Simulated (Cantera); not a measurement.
Cantera with NASA thermochemical tables; ideal gases at 1 bar, condensed phases pure. Values are per mole of reaction as written; species without (g) are pure solids or liquids, kept so even where they would boil at 1 bar.

3 B₂O₂(g) + 2 N₂O(g) = 6 B + 4 NO₂(g), with ΔH° = 1341.6 kJ and ΔS° = -172.4 J/K at 300 K.

Task: How far is the shortcut ΔG° ≈ ΔH°(300 K) − T·ΔS°(300 K) from the full temperature-dependent value at 2100, 2150, 2200, 2250, 2300, 2350, 2400 K?

Result: 
```csv
T (K),shortcut (kJ),full (kJ),difference (kJ),difference in log10 K,condensed phases
2100,1703.7,1703.0,0.7,-0.02,B(s)
2150,1712.3,1710.8,1.5,-0.04,B(s)
2200,1720.9,1718.6,2.3,-0.05,B(s)
2250,1729.6,1726.4,3.2,-0.07,B(s)
2300,1738.2,1734.1,4.0,-0.09,B(s)
2350,1746.8,1741.8,5.0,-0.11,B(s)
2400,1755.4,1743.0,12.4,-0.27,B(l)
```
The shortcut ignores heat capacities and the phase changes listed.
